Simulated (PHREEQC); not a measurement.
A solution holds 16 mmol/kgw NiSO4, 14 mmol/kgw MgSO4, 49 mmol/kgw H2SO4 and 0.047 mmol/kgw NaCl, at 90 °C. Closed to the air; pH follows from the charge balance.

All values are PHREEQC results (ion-association model, wateq4f.dat), not measurements.

Q: Give the saturation index SI = log(IAP/K) of Epsomite (MgSO4:7H2O), Morenosite (NiSO4:7H2O), before anything precipitates. Which could form?

A: Epsomite -3.37; Morenosite -2.99. All of them are undersaturated. (pH 1.52.)

Away from 25 °C the constants follow the database's enthalpies or fits; those with neither stay at their 25 °C values.
